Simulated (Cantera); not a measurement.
**Reactions in the system H-Nb-O**

Source: NASA polynomial tables (part measured, part estimated), evaluated in Cantera. Values are per mole of reaction as written; species without (g) are pure solids or liquids, kept so even where they would boil at 1 bar. NbO: taken at fixed stoichiometry.

2 NbO₂ + 2 H(g) ⇌ 2 NbO + H₂O₂(g)

```json
[
 {"T (K)": "1725", "ΔH° (kJ)": "118.1", "ΔS° (J/K)": "-84.5", "ΔG° (kJ)": "263.9", "log10 K": "-7.99", "condensed phases": "NbO₂(s), NbO(s)"},
 {"T (K)": "1825", "ΔH° (kJ)": "116.3", "ΔS° (J/K)": "-85.6", "ΔG° (kJ)": "272.4", "log10 K": "-7.80", "condensed phases": "NbO₂(s), NbO(s)"},
 {"T (K)": "1925", "ΔH° (kJ)": "114.7", "ΔS° (J/K)": "-86.4", "ΔG° (kJ)": "281.0", "log10 K": "-7.63", "condensed phases": "NbO₂(s), NbO(s)"},
 {"T (K)": "2025", "ΔH° (kJ)": "113.4", "ΔS° (J/K)": "-87.1", "ΔG° (kJ)": "289.7", "log10 K": "-7.47", "condensed phases": "NbO₂(s), NbO(s)"},
 {"T (K)": "2125", "ΔH° (kJ)": "112.3", "ΔS° (J/K)": "-87.6", "ΔG° (kJ)": "298.4", "log10 K": "-7.34", "condensed phases": "NbO₂(s), NbO(s)"},
 {"T (K)": "2225", "ΔH° (kJ)": "97.0", "ΔS° (J/K)": "-95.9", "ΔG° (kJ)": "310.3", "log10 K": "-7.28", "condensed phases": "NbO₂(l), NbO(l)"},
 {"T (K)": "2325", "ΔH° (kJ)": "94.2", "ΔS° (J/K)": "-97.1", "ΔG° (kJ)": "320.0", "log10 K": "-7.19", "condensed phases": "NbO₂(l), NbO(l)"},
 {"T (K)": "2425", "ΔH° (kJ)": "91.3", "ΔS° (J/K)": "-98.3", "ΔG° (kJ)": "329.7", "log10 K": "-7.10", "condensed phases": "NbO₂(l), NbO(l)"},
 {"T (K)": "2525", "ΔH° (kJ)": "88.6", "ΔS° (J/K)": "-99.4", "ΔG° (kJ)": "339.6", "log10 K": "-7.03", "condensed phases": "NbO₂(l), NbO(l)"}
]
```
